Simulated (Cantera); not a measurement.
What does this Cantera script print?

```python
import numpy as np
import cantera as ct

gas = ct.Solution("gri30.yaml")
gas.TPX = 1000, 1000000, {'C2H4': 1, 'O2': 4.69, 'N2': 14.1, 'H2': 1.6}
reactor = ct.IdealGasReactor(gas, energy="on", clone=False)
net = ct.ReactorNet([reactor])
net.rtol, net.atol = 1e-08, 1e-16
show = ['C2H4', 'O2', 'H2', 'O', 'HCO', 'CH2CO', 'CO']
times = np.geomspace(2e-06, 0.2, 12)

steps = ct.SolutionArray(gas, extra=["t"])
rows = []
print(f"{'t/s':>10s}{'T/K':>9s}{'P/Pa':>11s}" + "".join(f"{s:>11s}" for s in show))
for t in times:
    while net.time < t:
        t_next = net.step()
        steps.append(gas.state, t=t_next)
    rows.append([np.interp(t, steps.t, y) for y in (steps.T, steps.P, *steps(*show).X.T)])
    print(f"{t:10.3e}{rows[-1][0]:9.1f}{rows[-1][1]:11.4g}" + "".join(f"{x:11.3e}" for x in rows[-1][2:]))
rate = np.gradient(steps.T, steps.t)
print("integrator steps:", len(steps.t))
if steps.T.max() > steps.T[0] + 200:
    print(f"time of steepest temperature rise: {steps.t[rate.argmax()]:.4e} s")
gas.TPX = 1000, 1000000, {'C2H4': 1, 'O2': 4.69, 'N2': 14.1, 'H2': 1.6}
gas.equilibrate("UV")
print(f"equilibrium (UV): T = {gas.T:.1f} K  " + "  ".join(f"{s} {gas[s].X[0]:.3e}" for s in show))
```

It prints:

```
       t/s      T/K       P/Pa       C2H4         O2         H2          O        HCO      CH2CO         CO
 2.000e-06   1000.0      1e+06  4.675e-02  2.193e-01  7.480e-02  2.919e-13  4.565e-14  1.587e-12  2.386e-11
 5.696e-06   1000.0      1e+06  4.675e-02  2.193e-01  7.480e-02  3.065e-13  5.047e-14  6.771e-12  8.501e-11
 1.622e-05   1000.0      1e+06  4.675e-02  2.193e-01  7.480e-02  3.226e-13  5.384e-14  2.289e-11  2.722e-10
 4.620e-05   1000.0      1e+06  4.675e-02  2.193e-01  7.480e-02  3.428e-13  5.768e-14  7.215e-11  8.419e-10
 1.316e-04   1000.0      1e+06  4.675e-02  2.193e-01  7.480e-02  3.976e-13  6.814e-14  2.295e-10  2.658e-09
 3.748e-04   1000.0      1e+06  4.675e-02  2.193e-01  7.480e-02  6.448e-13  1.197e-13  8.916e-10  1.021e-08
 1.067e-03   1000.0      1e+06  4.675e-02  2.193e-01  7.480e-02  2.224e-12  4.708e-13  6.576e-09  7.335e-08
 3.040e-03   1000.0      1e+06  4.675e-02  2.193e-01  7.480e-02  2.795e-11  6.454e-12  1.562e-07  1.706e-06
 8.658e-03   1024.3  1.024e+06  4.589e-02  2.172e-01  7.364e-02  1.612e-08  4.498e-09  9.527e-05  9.813e-04
 2.466e-02   3060.5  3.026e+06  1.449e-21  4.107e-02  7.443e-03  5.141e-03  1.667e-07  9.192e-16  2.561e-02
 7.022e-02   3060.5  3.026e+06  1.449e-21  4.107e-02  7.443e-03  5.141e-03  1.667e-07  9.192e-16  2.561e-02
 2.000e-01   3060.5  3.026e+06  1.449e-21  4.107e-02  7.443e-03  5.141e-03  1.667e-07  9.192e-16  2.561e-02
integrator steps: 2419
time of steepest temperature rise: 9.3009e-03 s
equilibrium (UV): T = 3060.5 K  C2H4 1.620e-21  O2 4.107e-02  H2 7.443e-03  O 5.141e-03  HCO 1.667e-07  CH2CO 1.033e-15  CO 2.561e-02
```

Detailed kinetics in Cantera: GRI-Mech 3.0 (53 species, 325 reactions). GRI-Mech 3.0 was tuned for natural gas; its chemistry of ethylene as a main component is partial and can be far from experiment. Above 3000 K some thermodynamic fits are extrapolated.
